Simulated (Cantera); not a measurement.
**Adiabatic ignition**

An adiabatic, constant-volume homogeneous reactor starts with C2H4 : O2 : N2 = 1 : 2.14 : 8.06 (molar parts), equivalence ratio 1.4, at 1300 K and 1000000 Pa.

Detailed kinetics in Cantera: GRI-Mech 3.0 (53 species, 325 reactions). GRI-Mech 3.0 was tuned for natural gas; its chemistry of ethylene as a main component is partial and can be far from experiment. Above 3000 K some thermodynamic fits are extrapolated.

```
t (s)     T (K)  P (bar)  x C2H4     x O2      x CO   x H2O2    x CH2O
--------  -----  -------  ------  -------  --------  -------  --------
2.00e-6    1300     10.0  0.0893    0.191  2.61e-10   <1e-12  1.01e-10
6.54e-6    1300    10.00  0.0893    0.191   1.51e-9   <1e-12  6.00e-10
2.14e-5    1300    10.00  0.0893    0.191   1.65e-8   <1e-12   6.87e-9
7.00e-5    1300     10.0  0.0893    0.191   3.24e-6  2.39e-8   1.41e-6
0.000229   3227     27.3  <1e-12  0.00278     0.117  7.38e-7   4.93e-8
0.000749   3227     27.3  <1e-12  0.00278     0.117  7.38e-7   4.93e-8
0.00245    3227     27.3  <1e-12  0.00278     0.117  7.38e-7   4.93e-8
0.00801    3227     27.3  <1e-12  0.00278     0.117  7.38e-7   4.93e-8
0.0262     3227     27.3  <1e-12  0.00278     0.117  7.38e-7   4.93e-8
0.0857     3227     27.3  <1e-12  0.00278     0.117  7.38e-7   4.93e-8
0.280      3227     27.3  <1e-12  0.00278     0.117  7.38e-7   4.93e-8
0.917      3227     27.3  <1e-12  0.00278     0.117  7.38e-7   4.93e-8
3.00       3227     27.3  <1e-12  0.00278     0.117  7.38e-7   4.93e-8
```
x: mole fraction; the columns are a selection and need not sum to one.

- time of steepest temperature rise = 93.8 µs
- temperature at 3.00 s = 3227 K
- equilibrium temperature = 3227 K
- x(C2H4) at 3.00 s = <1e-12 (gas-phase equilibrium <1e-12)
- x(O2) at 3.00 s = 0.00278 (gas-phase equilibrium 0.00278)
- x(CO) at 3.00 s = 0.117 (gas-phase equilibrium 0.117)
